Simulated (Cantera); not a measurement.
A closed system holds: 1 mol TiCl4, 20 mol H2, 55 mol N2, at 1175 °C and 0.285 Torr.

These are equilibrium values from Cantera (NASA tables, ideal gas, pure condensed phases), not measurements of a reactor. Candidate condensed phases: NH4Cl, Ti, TiCl2, TiCl3, TiCl4, TiN; 17 gas species. TiN: taken at fixed stoichiometry. Rates play no part.

Base state: N2 0.712, H2 0.235, HCl 0.0521, H 0.000229, Cl 4.14e-5, TiCl3 3.61e-5 (mole fractions); condensed: TiN(s).

What changes in the equilibrium state with this change: TiCl4 replaced by Ti(NMe2)4?


```json
[
 {"species": "N2", "before": "0.712", "after": "0.640"},
 {"species": "H2", "before": "0.235", "after": "0.359"},
 {"species": "HCN", "before": "0", "after": "0.000347"},
 {"species": "HCl", "before": "0.0521", "after": "0"},
 {"species": "TiCl3", "before": "3.61e-5", "after": "0"},
 {"species": "Cl", "before": "4.14e-5", "after": "0"},
 {"species": "H", "before": "0.000229", "after": "0.000283"},
 {"species": "TiN(s), mol", "before": "0.997", "after": "0"},
 {"species": "C(graphite), mol", "before": "0", "after": "6.97"},
 {"species": "TiC(s), mol", "before": "0", "after": "1.00"}
]
```
The feed counts by its element totals alone. TiC: taken at fixed stoichiometry. Further candidate phases: C, C6H6, C7H8, C8H18, TiC.
